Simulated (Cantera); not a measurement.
Input: 1 mol HMDSO, 0.24 mol H₂O.

Cantera equilibrium calculation (NASA polynomials, part measured and part estimated; ideal gas, pure solids and liquids). Candidate condensed phases: C, C₆H₆, C₇H₈, C₈H₁₈, H₂O, Si, SiC, SiO₂; 123 gas species. The feed counts by its element totals alone. Mutual solubility and eutectic melting of coexisting phases are not modelled. The tables hold silica as quartz up to 1696 K and as liquid above; real silica turns to tridymite and cristobalite and melts near 1996 K. Gases not in the tables: Si(OH)₄. Rates play no part.

Question: What condenses at these points (T in K, P in Pa): (1200, 5); (1300, 100000); (800, 13); (1000, 98); (1700, 5100)?

Answer: 
```json
[
 {"T (K)": "1200", "P in Pa": "5", "condensed phases": "C + SiC", "Si condensed (%)": "100.0"},
 {"T (K)": "1300", "P in Pa": "100000", "condensed phases": "C + SiC + SiO₂", "Si condensed (%)": "100.0"},
 {"T (K)": "800", "P in Pa": "13", "condensed phases": "C + SiC + SiO₂", "Si condensed (%)": "100.0"},
 {"T (K)": "1000", "P in Pa": "98", "condensed phases": "C + SiC + SiO₂", "Si condensed (%)": "100.0"},
 {"T (K)": "1700", "P in Pa": "5100", "condensed phases": "C + SiC", "Si condensed (%)": "99.7"}
]
```
